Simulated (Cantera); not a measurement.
A perfectly stirred reactor is fed with 0.489 % C2H6, 0.429 % O2, 99.1 % N2, equivalence ratio 4.0, at 0.642 atm; it is held at 1550 K, and followed from long to short residence time.

Cantera simulation using GRI-Mech 3.0 (53 species, 325 reactions); the numbers are that mechanism's predictions, not measurements.

One state of this run: x C2H6 = 2.43e-5; x O2 = 0.000269; x HCN = 1.52e-5; x H2 = 0.00680; x H = 3.45e-5; x CO = 0.00344. x: mole fraction; the columns are a selection and need not sum to one.

**Question.** Which value of τ (s) does it belong to?
A. 0.0023
B. 0.035
C. 0.22
D. 0.088

**Answer.** D, 0.088
